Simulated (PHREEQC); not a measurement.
Predominance of As at 25 °C: total As 0.003 mol/kgw, in an inert sodium salt; pH is set by adding NaOH or an inert acid, and the ionic strength runs from 0.0100 to 0.16 mol/kgw over the map. No CO2 enters from the air. The second axis is pe, inside the stability field of water, with full redox equilibrium. Solids allowed: Arsenolite, As_native. Others were left out.  Each point names the form that holds most of the As.

Model: ion-association model, wateq4f.dat, run in PHREEQC.

**Question.** Which form predominates at each of these points? (1) pH 13, pe 6.5 (Eh 0.38 V); (2) pH 1, pe 15.5 (Eh 0.92 V); (3) pH 2, pe 5 (Eh 0.30 V); (4) pH 6, pe 9.5 (Eh 0.56 V); (5) pH 4, pe -2.5 (Eh -0.15 V); (6) pH 7, pe -5.5 (Eh -0.33 V); (7) pH 1, pe 5 (Eh 0.30 V).

**Answer.** (1) AsO4-3; (2) H3AsO4 (aq); (3) H3AsO3 (aq); (4) H2AsO4-; (5) As_native (solid); (6) As_native (solid); (7) H3AsO3 (aq).

Phases and species missing from the database can't appear, and slow reactions may keep a real system off this map.
